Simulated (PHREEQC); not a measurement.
Part of a PHREEQC output (ion-association model, phreeqc.dat) (species under 1e-09 mol/kgw left out):

```
Initial solution 1.

-----------------------------Solution composition------------------------------

	Elements           Molality       Moles

	B                 1.100e-03   1.100e-03
	F                 4.400e-03   4.400e-03
	K                 9.800e-02   9.800e-02
	N(-3)             1.100e-03   1.100e-03
	Na                1.680e-01   1.680e-01
	P                 1.050e-01   1.050e-01

----------------------------Description of solution----------------------------

                                       pH  =  11.005      Charge balance
                                       pe  =   4.000
    Specific Conductance (µS/cm,  49°C)  = 29378
                        Density (g/cm³)  =   1.00529
                               Volume (L)  =   1.01268
                        Activity of water  =   0.994
                 Ionic strength (mol/kgw)  =   4.434e-01
                       Mass of water (kg)  =   1.000e+00
                 Total alkalinity (eq/kg)  =   1.577e-01
                       Temperature (°C)  =  49.00
                  Electrical balance (eq)  =  -1.386e-10
 Percent error, 100*(Cat-|An|)/(Cat+|An|)  =  -0.00
                               Iterations  =  11
                                  Total H  = 1.110889e+02
                                  Total O  = 5.593773e+01

----------------------------Distribution of species----------------------------

                                               Log       Log       Log    mole V
   Species          Molality    Activity  Molality  Activity     Gamma  cm³/mol

   OH-             8.216e-03   5.182e-03    -2.085    -2.285    -0.200     -2.56
   H2O             5.551e+01   9.935e-01     1.744    -0.003     0.000     18.23
B             1.100e-03
   H2BO3-          1.092e-03   7.868e-04    -2.962    -3.104    -0.142     (0)
   H3BO3           8.137e-06   9.011e-06    -5.090    -5.045     0.044     40.62
   BF(OH)3-        1.680e-08   1.210e-08    -7.775    -7.917    -0.142     (0)
F             4.400e-03
   F-              4.239e-03   2.674e-03    -2.373    -2.573    -0.200     -0.74
   NaF             1.611e-04   1.784e-04    -3.793    -3.749     0.044      7.94
   BF(OH)3-        1.680e-08   1.210e-08    -7.775    -7.917    -0.142     (0)
K             9.800e-02
   K+              9.591e-02   6.143e-02    -1.018    -1.212    -0.193     10.11
   KHPO4-          2.085e-03   1.437e-03    -2.681    -2.843    -0.162     38.13
N(-3)         1.100e-03
   NH3             1.093e-03   1.210e-03    -2.962    -2.917     0.044     24.87
   NH4+            7.438e-06   4.393e-06    -5.129    -5.357    -0.229     18.73
Na            1.680e-01
   Na+             1.639e-01   1.160e-01    -0.785    -0.936    -0.150      0.16
   NaHPO4-         3.936e-03   2.712e-03    -2.405    -2.567    -0.162     75.24
   NaF             1.611e-04   1.784e-04    -3.793    -3.749     0.044      7.94
P             1.050e-01
   HPO4-2          5.667e-02   1.199e-02    -1.247    -1.921    -0.674      8.50
   PO4-3           4.230e-02   8.527e-04    -1.374    -3.069    -1.696    -19.73
   NaHPO4-         3.936e-03   2.712e-03    -2.405    -2.567    -0.162     75.24
   KHPO4-          2.085e-03   1.437e-03    -2.681    -2.843    -0.162     38.13
   H2PO4-          2.447e-06   1.686e-06    -5.611    -5.773    -0.162     33.98

------------------------------Saturation indices-------------------------------

  Phase               SI** log IAP   log K(322 K,   1 atm)

  H2(g)           -30.12    -33.26   -3.14  H2
  H2O(g)           -0.94     -0.00    0.94  H2O
  NH3(g)           -4.26     -2.92    1.34  NH3
  O2(g)           -15.68    -18.70   -3.03  O2

**For a gas, SI = log10(fugacity). Fugacity = pressure * phi / 1 atm.
  For ideal gases, phi = 1.
```

Q: What share of the P does its main species hold, and what mean charge does dissolved P carry?

A: HPO4-2 holds 54 % of the P; over all its species the charge per P is -2.35.

No solid was allowed to form. Species that the database lacks are ignored. Constants without temperature data keep their 25 °C values here. Real BF4- forms and hydrolyses slowly; the run takes it at equilibrium. Rows of some solids may be left out of the saturation table. The pe isn't typed and stays at its default of 4, so the indices of metals, sulfur and redox gases mean little. Solids whose constants lack an enthalpy keep their 25 °C log K in the table.
